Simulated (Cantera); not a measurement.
## Dilute partial oxidation

An isothermal, constant-pressure homogeneous reactor starts with 1.05 % C2H4, 3.25 % O2, 95.7 % N2, equivalence ratio 0.97, at 1350 K and 0.720 atm.

Cantera simulation using GRI-Mech 3.0 (53 species, 325 reactions); the numbers are that mechanism's predictions, not measurements. GRI-Mech 3.0 was tuned for natural gas; its chemistry of ethylene as a main component is partial and can be far from experiment. The temperature is held fixed by assumption; the heat of reaction is taken as removed at once.

```json
[
 {"t (s)": "0.000900", "x C2H4": "<1e-12", "x O2": "0.00765", "x HCO": "3.57e-8", "x H2O": "0.0172", "x CH4": "2.75e-12"},
 {"t (s)": "0.00189", "x C2H4": "<1e-12", "x O2": "0.00450", "x HCO": "1.41e-8", "x H2O": "0.0180", "x CH4": "<1e-12"},
 {"t (s)": "0.00398", "x C2H4": "<1e-12", "x O2": "0.00281", "x HCO": "3.85e-9", "x H2O": "0.0194", "x CH4": "<1e-12"},
 {"t (s)": "0.00838", "x C2H4": "<1e-12", "x O2": "0.00192", "x HCO": "8.33e-10", "x H2O": "0.0202", "x CH4": "<1e-12"},
 {"t (s)": "0.0176", "x C2H4": "<1e-12", "x O2": "0.00144", "x HCO": "1.51e-10", "x H2O": "0.0206", "x CH4": "<1e-12"},
 {"t (s)": "0.0371", "x C2H4": "<1e-12", "x O2": "0.00118", "x HCO": "2.25e-11", "x H2O": "0.0208", "x CH4": "<1e-12"},
 {"t (s)": "0.0781", "x C2H4": "<1e-12", "x O2": "0.00104", "x HCO": "2.60e-12", "x H2O": "0.0210", "x CH4": "<1e-12"},
 {"t (s)": "0.164", "x C2H4": "<1e-12", "x O2": "0.000985", "x HCO": "<1e-12", "x H2O": "0.0210", "x CH4": "<1e-12"},
 {"t (s)": "0.346", "x C2H4": "<1e-12", "x O2": "0.000962", "x HCO": "<1e-12", "x H2O": "0.0210", "x CH4": "<1e-12"},
 {"t (s)": "0.727", "x C2H4": "<1e-12", "x O2": "0.000955", "x HCO": "<1e-12", "x H2O": "0.0210", "x CH4": "<1e-12"},
 {"t (s)": "1.53", "x C2H4": "<1e-12", "x O2": "0.000953", "x HCO": "<1e-12", "x H2O": "0.0210", "x CH4": "<1e-12"},
 {"t (s)": "3.22", "x C2H4": "<1e-12", "x O2": "0.000953", "x HCO": "<1e-12", "x H2O": "0.0211", "x CH4": "<1e-12"},
 {"t (s)": "6.78", "x C2H4": "<1e-12", "x O2": "0.000953", "x HCO": "<1e-12", "x H2O": "0.0211", "x CH4": "<1e-12"},
 {"t (s)": "14.3", "x C2H4": "<1e-12", "x O2": "0.000953", "x HCO": "<1e-12", "x H2O": "0.0211", "x CH4": "<1e-12"},
 {"t (s)": "30.0", "x C2H4": "<1e-12", "x O2": "0.000953", "x HCO": "<1e-12", "x H2O": "0.0211", "x CH4": "<1e-12"}
]
```
x: mole fraction; the columns are a selection and need not sum to one.

Equilibrium at this temperature and pressure: C2H4 <1e-12, O2 0.000937, HCO <1e-12, H2O 0.0211, CH4 <1e-12 (gas phase only).
